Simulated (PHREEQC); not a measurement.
PHREEQC input (ion-association model, wateq4f.dat):

```
SOLUTION 1
  temp 20
  units mol/kgw
  pH 7 charge
  Cl 0.05108
  Cu(2) 0.025
  K 0.00108
END
```

Output:

```
Initial solution 1.

-----------------------------Solution composition------------------------------

	Elements           Molality       Moles

	Cl                5.108e-02   5.108e-02
	Cu(2)             2.500e-02   2.500e-02
	K                 1.080e-03   1.080e-03

----------------------------Description of solution----------------------------

                                       pH  =   4.609      Charge balance
                                       pe  =   4.000
                        Activity of water  =   0.999
                 Ionic strength (mol/kgw)  =   7.383e-02
                       Mass of water (kg)  =   1.000e+00
                 Total alkalinity (eq/kg)  =   4.601e-15
                       Temperature (°C)  =  20.00
                  Electrical balance (eq)  =   8.736e-15
 Percent error, 100*(Cat-|An|)/(Cat+|An|)  =   0.00
                               Iterations  =   9
                                  Total H  = 1.110125e+02
                                  Total O  = 5.550625e+01

----------------------------Distribution of species----------------------------

                                               Log       Log       Log    mole V
   Species          Molality    Activity  Molality  Activity     Gamma  cm³/mol

   H+              2.932e-05   2.459e-05    -4.533    -4.609    -0.076      0.00
   OH-             3.509e-10   2.757e-10    -9.455    -9.560    -0.105     (0)
   H2O             5.551e+01   9.987e-01     1.744    -0.001     0.000     18.05
Cl            5.108e-02
   Cl-             4.996e-02   3.935e-02    -1.301    -1.405    -0.104     (0)
   CuCl+           1.090e-03   8.634e-04    -2.962    -3.064    -0.101     (0)
   CuCl2           1.698e-05   1.727e-05    -4.770    -4.763     0.007     (0)
   CuCl3-          2.782e-09   2.203e-09    -8.556    -8.657    -0.101     (0)
   CuCl4-2         9.273e-13   3.862e-13   -12.033   -12.413    -0.380     (0)
Cu(2)         2.500e-02
   Cu+2            2.386e-02   1.046e-02    -1.622    -1.981    -0.358     (0)
   CuCl+           1.090e-03   8.634e-04    -2.962    -3.064    -0.101     (0)
   CuCl2           1.698e-05   1.727e-05    -4.770    -4.763     0.007     (0)
   Cu2(OH)2+2      1.162e-05   4.763e-06    -4.935    -5.322    -0.387     (0)
   CuOH+           5.363e-06   4.247e-06    -5.271    -5.372    -0.101     (0)
   Cu(OH)2         3.542e-07   3.603e-07    -6.451    -6.443     0.007     (0)
   CuCl3-          2.782e-09   2.203e-09    -8.556    -8.657    -0.101     (0)
   CuCl4-2         9.273e-13   3.862e-13   -12.033   -12.413    -0.380     (0)
   Cu(OH)3-        1.102e-15   8.815e-16   -14.958   -15.055    -0.097     (0)
   Cu(OH)4-2       1.743e-23   7.142e-24   -22.759   -23.146    -0.387     (0)
H(0)          8.858e-21
   H2              4.429e-21   4.505e-21   -20.354   -20.346     0.007     (0)
K             1.080e-03
   K+              1.080e-03   8.507e-04    -2.967    -3.070    -0.104     (0)
O(0)          0.000e+00
   O2              0.000e+00   0.000e+00   -53.337   -53.330     0.007     (0)

------------------------------Saturation indices-------------------------------

  Phase               SI** log IAP   log K(293 K,   1 atm)

  Atacamite         0.89      8.46    7.57  Cu2(OH)3Cl
  Cu(OH)2          -1.59      7.24    8.83  Cu(OH)2
  H2(g)           -17.22    -20.35   -3.13  H2
  H2O(g)           -1.64     -0.00    1.64  H2O
  Melanothallite   -8.67     -4.79    3.88  CuCl2
  O2(g)           -50.48    -53.33   -2.85  O2
  Tenorite         -0.57      7.24    7.81  CuO

**For a gas, SI = log10(fugacity). Fugacity = pressure * phi / 1 atm.
  For ideal gases, phi = 1.
```

No solid was allowed to form. Examples of supersaturated solids here: Atacamite. Others may be too. Rows of some solids may be left out of the saturation table. The pe isn't typed and stays at its default of 4, so the indices of metals, sulfur and redox gases mean little.
